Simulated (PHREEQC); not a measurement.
PHREEQC input (ion-association model, wateq4f.dat):

```
SOLUTION 1
  temp 20
  units mol/kgw
  pH 7 charge
  S(6) 0.0015
  Cu(2) 0.0015
  Cl 0.11
  Na 0.11
END
```

Output (species under 1e-10 mol/kgw left out):

```
Initial solution 1.

-----------------------------Solution composition------------------------------

	Elements           Molality       Moles

	Cl                1.100e-01   1.100e-01
	Cu(2)             1.500e-03   1.500e-03
	Na                1.100e-01   1.100e-01
	S(6)              1.500e-03   1.500e-03

----------------------------Description of solution----------------------------

                                       pH  =   5.388      Charge balance
                                       pe  =   4.000
                        Activity of water  =   0.996
                 Ionic strength (mol/kgw)  =   1.151e-01
                       Mass of water (kg)  =   1.000e+00
                 Total alkalinity (eq/kg)  =   4.549e-17
                       Temperature (°C)  =  20.00
                  Electrical balance (eq)  =   1.336e-16
 Percent error, 100*(Cat-|An|)/(Cat+|An|)  =   0.00
                               Iterations  =  10
                                  Total H  = 1.110124e+02
                                  Total O  = 5.551222e+01

----------------------------Distribution of species----------------------------

                                               Log       Log       Log    mole V
   Species          Molality    Activity  Molality  Activity     Gamma  cm³/mol

   H+              4.989e-06   4.095e-06    -5.302    -5.388    -0.086      0.00
   OH-             2.195e-09   1.652e-09    -8.659    -8.782    -0.124     (0)
   H2O             5.551e+01   9.962e-01     1.744    -0.002     0.000     18.05
Cl            1.100e-01
   Cl-             1.099e-01   8.300e-02    -0.959    -1.081    -0.122     (0)
   CuCl+           1.180e-04   8.978e-05    -3.928    -4.047    -0.119     (0)
   CuCl2           3.689e-06   3.788e-06    -5.433    -5.422     0.012     (0)
   CuCl3-          1.340e-09   1.019e-09    -8.873    -8.992    -0.119     (0)
Cu(2)         1.500e-03
   Cu+2            1.330e-03   5.155e-04    -2.876    -3.288    -0.412     (0)
   CuCl+           1.180e-04   8.978e-05    -3.928    -4.047    -0.119     (0)
   CuSO4           4.341e-05   4.458e-05    -4.362    -4.351     0.012     (0)
   CuCl2           3.689e-06   3.788e-06    -5.433    -5.422     0.012     (0)
   CuOH+           1.648e-06   1.254e-06    -5.783    -5.902    -0.119     (0)
   Cu2(OH)2+2      1.151e-06   4.153e-07    -5.939    -6.382    -0.443     (0)
   Cu(OH)2         6.207e-07   6.373e-07    -6.207    -6.196     0.012     (0)
   CuCl3-          1.340e-09   1.019e-09    -8.873    -8.992    -0.119     (0)
Na            1.100e-01
   Na+             1.098e-01   8.518e-02    -0.960    -1.070    -0.110     (0)
   NaSO4-          2.321e-04   1.813e-04    -3.634    -3.742    -0.107     (0)
S(6)          1.500e-03
   SO4-2           1.224e-03   4.387e-04    -2.912    -3.358    -0.446     (0)
   NaSO4-          2.321e-04   1.813e-04    -3.634    -3.742    -0.107     (0)
   CuSO4           4.341e-05   4.458e-05    -4.362    -4.351     0.012     (0)
   HSO4-           2.043e-07   1.570e-07    -6.690    -6.804    -0.114     (0)

------------------------------Saturation indices-------------------------------

  Phase               SI** log IAP   log K(293 K,   1 atm)

  Antlerite         0.03      8.32    8.29  Cu3(OH)4SO4
  Atacamite         0.93      8.50    7.57  Cu2(OH)3Cl
  Brochantite       0.47     15.81   15.34  Cu4(OH)6SO4
  Chalcanthite     -4.00     -6.65   -2.66  CuSO4:5H2O
  Cu(OH)2          -1.35      7.48    8.83  Cu(OH)2
  CuOCuSO4        -11.13      0.84   11.97  CuO:CuSO4
  CuSO4            -9.88     -6.65    3.24  CuSO4
  H2(g)           -18.78    -21.90   -3.13  H2
  H2O(g)           -1.64     -0.00    1.64  H2O
  Halite           -3.72     -2.15    1.57  NaCl
  Langite          -1.48     15.81   17.29  Cu4(OH)6SO4:H2O
  Melanothallite   -9.33     -5.45    3.88  CuCl2
  Mirabilite       -4.16     -5.51   -1.35  Na2SO4:10H2O
  O2(g)           -47.36    -50.22   -2.85  O2
  Tenorite         -0.32      7.49    7.81  CuO
  Thenardite       -5.33     -5.50   -0.17  Na2SO4

**For a gas, SI = log10(fugacity). Fugacity = pressure * phi / 1 atm.
  For ideal gases, phi = 1.
```

Precipitation was switched off in this run. Saturation is exceeded, for instance for Atacamite, Brochantite; the values hold only as long as no solid forms. Rows of some solids may be left out of the saturation table. The pe isn't typed and stays at its default of 4, so the indices of metals, sulfur and redox gases mean little.
